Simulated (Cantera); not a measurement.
Source: NASA polynomial tables (part measured, part estimated), evaluated in Cantera. Values are per mole of reaction as written; species without (g) are pure solids or liquids, kept so even where they would boil at 1 bar.

2 NO2(g) + 8 Li = N2(g) + 4 Li2O

```
T (K)  ΔH° (kJ)  ΔS° (J/K)  ΔG° (kJ)  log10 K  condensed phases
-----  --------  ---------  --------  -------  ----------------
300         ___        ___       ___      ___    Li(s), Li2O(s)
1073    -2479.9     -423.5   -2025.4    98.60    Li(l), Li2O(s)
1123    -2477.4     -421.2   -2004.3    93.23    Li(l), Li2O(s)
1173    -2474.6     -418.8   -1983.3    88.32    Li(l), Li2O(s)
1223        ___        ___       ___      ___    Li(l), Li2O(s)
1273    -2468.5     -413.9   -1941.7    79.67    Li(l), Li2O(s)
1323        ___        ___       ___      ___    Li(l), Li2O(s)
1373    -2461.9     -408.8   -1900.5    72.30    Li(l), Li2O(s)
```

**Question.** Some entries are withheld; supply them.

**Answer.** 
- 300, ΔH° (kJ): -2463.2
- 300, ΔS° (J/K): -370.1
- 300, ΔG° (kJ): -2352.2
- 300, log10 K: 409.55
- 1223, ΔH° (kJ): -2471.7
- 1223, ΔS° (J/K): -416.4
- 1223, ΔG° (kJ): -1962.4
- 1223, log10 K: 83.81
- 1323, ΔH° (kJ): -2465.3
- 1323, ΔS° (J/K): -411.3
- 1323, ΔG° (kJ): -1921.0
- 1323, log10 K: 75.85
